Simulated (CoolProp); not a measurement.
The fluid at 293.15 K and 9.56 MPa is throttled through a valve to 2.34 MPa with no heat exchange. The same conditions are run with several fluids, on thermodynamics alone (safety and materials aside).

Model: reference Helmholtz-energy equation of state of each fluid (decamethyltetrasiloxane (MD2M): Thol 2017; acetone: Lemmon 2006; R115: Lemmon 2016; R1233zd(E): Akasaka 2022; R404A: Lemmon 2003), in CoolProp. Blends and air are pseudo-pure fits.

Q: Rank decamethyltetrasiloxane (MD2M), acetone, R115, R1233zd(E), R404A by temperature change (K), highest first.

A: decamethyltetrasiloxane (MD2M) (+3.3), acetone (+2.6), R1233zd(E) (+2.4), R115 (+0.6), R404A (-0.1)

```
fluid                           final density (kg/m³)
------------------------------  ---------------------
decamethyltetrasiloxane (MD2M)                    853
acetone                                           790
R115                                             1320
R1233zd(E)                                       1280
R404A                                            1080
```
